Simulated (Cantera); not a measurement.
Input: 1 mol Si₂H₆, a varied amount of CO₂, 0.069 mol O₂, equilibrated at 12000 Pa.

Equilibrium computed with Cantera from the NASA thermochemical tables; the gas is ideal and each condensed phase is pure. Candidate condensed phases: C, C₆H₆, C₇H₈, C₈H₁₈, H₂O, Si, SiC, SiO₂; 123 gas species. The feed counts by its element totals alone. Mutual solubility and eutectic melting of coexisting phases are not modelled. The tables hold silica as quartz up to 1696 K and as liquid above; real silica turns to tridymite and cristobalite and melts near 1996 K. Kinetics and transport are ignored.

Stable condensed phases, one row left out:

```
T in K \ n(CO₂) in mol
           2 2.3 2.6   3 3.4 3.8 4.3 4.9 5.6 6.3 7.1 8.1 9.2
   1898    A   A   A   A   A   A   A   A   A   A   A   A   A
   1873    A   A   A   A   A   A   A   A   A   A   A   A   A
   1848    A   A   A   A   A   A   A   A   A   A   A   A   A
   1823    B   A   A   A   A   A   A   A   A   A   A   A   A
   1798    B   B   B   A   A   A   A   A   A   A   A   A   A
   1748    B   B   B   B   B   A   A   A   A   A   A   A   A
   1723    B   B   B   B   B   A   A   A   A   A   A   A   A
   1698    B   B   B   B   B   A   A   A   A   A   A   A   A
   1673    B   B   B   B   B   A   A   A   A   A   A   A   A
   1648    B   B   B   B   B   B   A   A   A   A   A   A   A
   1623    B   B   B   B   B   B   A   A   A   A   A   A   A
   1598    B   B   B   B   B   B   A   A   A   A   A   A   A
```

A: SiO₂; B: SiC + SiO₂.

**Question.** Give the row for 1773 K.

**Answer.** 2: SiC + SiO₂; 2.3: SiC + SiO₂; 2.6: SiC + SiO₂; 3: SiC + SiO₂; 3.4: SiO₂; 3.8: SiO₂; 4.3: SiO₂; 4.9: SiO₂; 5.6: SiO₂; 6.3: SiO₂; 7.1: SiO₂; 8.1: SiO₂; 9.2: SiO₂.
